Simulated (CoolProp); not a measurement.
The fluid at 293.15 K and 0.0288 MPa is throttled through a valve to 0.0183 MPa with no heat exchange. The same conditions are run with several fluids, on thermodynamics alone (safety and materials aside).

Values from CoolProp's reference Helmholtz-energy equation of state of each fluid (diethyl ether: Thol 2014; ammonia: Gao 2020; CF3OCH3 (HFE-143m): Akasaka 2012; n-perfluorobutane: Gao 2022; oxygen: Schmidt 1985).

```tsv
fluid	temperature change (K)	final density (kg/m³)
diethyl ether	?	?
ammonia	-0.3	?
CF3OCH3 (HFE-143m)	-0.3	?
n-perfluorobutane	?	?
oxygen	?	?
```

Q: Complete the blanks.

A: 
- diethyl ether, temperature change (K): -0.5
- diethyl ether, final density (kg/m³): 0.563
- ammonia, final density (kg/m³): 0.128
- CF3OCH3 (HFE-143m), final density (kg/m³): 0.755
- n-perfluorobutane, temperature change (K): -0.1
- n-perfluorobutane, final density (kg/m³): 1.80
- oxygen, temperature change (K): -0.0
- oxygen, final density (kg/m³): 0.240
